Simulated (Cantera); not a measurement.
Input (Python, Cantera) and output of one run.

```python
import numpy as np
import cantera as ct

gas_names = """
    NO N2 NO2 N2O
""".split()
cond_names = """
    TiC(s) TiC(L) TiO(a) TiO(b) TiO(L) C(gr) Ti3O5(a) Ti3O5(b) Ti3O5(L) Ti4O7(s) Ti4O7(L)
""".split()


# ... load() reads the species with a 1 bar reference pressure and builds the phases ...
species = {s.name: s for s in load("nasa_gas.yaml", gas_names) + load("nasa_condensed.yaml", cond_names)}
# Each term lists the table entries of one substance; the one whose range holds T is used.
reactions = {
    '2 NO(g) + 2 TiC = 2 TiO + 2 C + N2(g)':
        [(-2, ['NO']), (-2, ['TiC(s)', 'TiC(L)']), (2, ['TiO(a)', 'TiO(b)', 'TiO(L)']), (2, ['C(gr)']), (1, ['N2'])],
    '2 NO2(g) + 12 Ti3O5 = N2O(g) + 9 Ti4O7':
        [(-2, ['NO2']), (-12, ['Ti3O5(a)', 'Ti3O5(b)', 'Ti3O5(L)']), (1, ['N2O']), (9, ['Ti4O7(s)', 'Ti4O7(L)'])],
}


def pick(names, T):
    return next(species[n] for n in names if species[n].thermo.min_temp <= T <= species[n].thermo.max_temp)


results = []
for label, terms in reactions.items():
    print(label)
    print("     T/K   dH/kJ  dS/(J/K)   dG/kJ   log10 K")
    for T in [1148, 1223, 1298, 1373, 1448, 1523, 1598, 1673]:
        used = [(nu, pick(names, T)) for nu, names in terms]
        dH = sum(nu * s.thermo.h(T) for nu, s in used) / 1e6
        dS = sum(nu * s.thermo.s(T) for nu, s in used) / 1e3
        dG = dH - T * dS / 1e3
        logK = -dG * 1e6 / (ct.gas_constant * T * np.log(10))
        results.append((label, T, dH, dS, dG, logK, [s.name for _, s in used]))
        print(f"{T:8g} {dH:8.1f} {dS:8.1f} {dG:8.1f} {logK:8.2f}")
```

Result:

```
2 NO(g) + 2 TiC = 2 TiO + 2 C + N2(g)
     T/K   dH/kJ  dS/(J/K)   dG/kJ   log10 K
    1148   -888.5   -184.2   -677.1    30.81
    1223   -886.3   -182.3   -663.3    28.33
    1298   -875.5   -173.8   -650.0    26.16
    1373   -873.0   -171.9   -637.0    24.23
    1448   -870.3   -170.0   -624.2    22.52
    1523   -867.5   -168.1   -611.5    20.97
    1598   -864.5   -166.2   -599.0    19.58
    1673   -861.4   -164.3   -586.6    18.31
2 NO2(g) + 12 Ti3O5 = N2O(g) + 9 Ti4O7
     T/K   dH/kJ  dS/(J/K)   dG/kJ   log10 K
    1148  -1211.1   -300.2   -866.5    39.42
    1223  -1208.7   -298.2   -844.0    36.05
    1298  -1208.4   -297.9   -821.7    33.07
    1373  -1210.2   -299.3   -799.3    30.41
    1448  -1214.3   -302.2   -776.8    28.02
    1523  -1220.7   -306.5   -754.0    25.86
    1598  -1229.4   -312.1   -730.8    23.89
    1673  -1240.6   -318.9   -707.1    22.08
```

Source: NASA polynomial tables (part measured, part estimated), evaluated in Cantera. TiC, TiO: taken at fixed stoichiometry. Condensed species are held in their standard states even where they would react or evaporate.
